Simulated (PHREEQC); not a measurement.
PHREEQC input (ion-association model, wateq4f.dat):

```
SOLUTION 1
  temp 20
  units mmol/kgw
  pH 7 charge
  F 13
  K 46
  Cl 4.7
  Li 4.7
END
```

Output:

```
Initial solution 1.

-----------------------------Solution composition------------------------------

	Elements           Molality       Moles

	Cl                4.700e-03   4.700e-03
	F                 1.300e-02   1.300e-02
	K                 4.600e-02   4.600e-02
	Li                4.700e-03   4.700e-03

----------------------------Description of solution----------------------------

                                       pH  =  12.597      Charge balance
                                       pe  =   4.000
                        Activity of water  =   0.998
                 Ionic strength (mol/kgw)  =   5.070e-02
                       Mass of water (kg)  =   1.000e+00
                 Total alkalinity (eq/kg)  =   3.300e-02
                       Temperature (°C)  =  20.00
                  Electrical balance (eq)  =  -7.971e-11
 Percent error, 100*(Cat-|An|)/(Cat+|An|)  =  -0.00
                               Iterations  =   7
                                  Total H  = 1.110454e+02
                                  Total O  = 5.553922e+01

----------------------------Distribution of species----------------------------

                                               Log       Log       Log    mole V
   Species          Molality    Activity  Molality  Activity     Gamma  cm³/mol

   OH-             3.300e-02   2.679e-02    -1.481    -1.572    -0.091     (0)
   H+              2.961e-13   2.530e-13   -12.529   -12.597    -0.068      0.00
   H2O             5.551e+01   9.983e-01     1.744    -0.001     0.000     18.05
Cl            4.700e-03
   Cl-             4.700e-03   3.823e-03    -2.328    -2.418    -0.090     (0)
F             1.300e-02
   F-              1.300e-02   1.055e-02    -1.886    -1.977    -0.091     (0)
   HF              3.620e-12   3.663e-12   -11.441   -11.436     0.005     (0)
   HF2-            1.752e-13   1.422e-13   -12.756   -12.847    -0.091     (0)
   H2F2            4.130e-23   4.178e-23   -22.384   -22.379     0.005     (0)
H(0)          9.420e-37
   H2              4.710e-37   4.766e-37   -36.327   -36.322     0.005     (0)
K             4.600e-02
   K+              4.600e-02   3.741e-02    -1.337    -1.427    -0.090     (0)
Li            4.700e-03
   Li+             4.700e-03   3.919e-03    -2.328    -2.407    -0.079     (0)
O(0)          8.262e-22
   O2              4.131e-22   4.180e-22   -21.384   -21.379     0.005     (0)

------------------------------Saturation indices-------------------------------

  Phase               SI** log IAP   log K(293 K,   1 atm)

  H2(g)           -33.19    -36.32   -3.13  H2
  H2O(g)           -1.64     -0.00    1.64  H2O
  O2(g)           -18.52    -21.38   -2.85  O2

**For a gas, SI = log10(fugacity). Fugacity = pressure * phi / 1 atm.
  For ideal gases, phi = 1.
```

This is a speciation only: nothing precipitates in the calculation. Rows of some solids may be left out of the saturation table. The pe isn't typed and stays at its default of 4, so the indices of metals, sulfur and redox gases mean little.
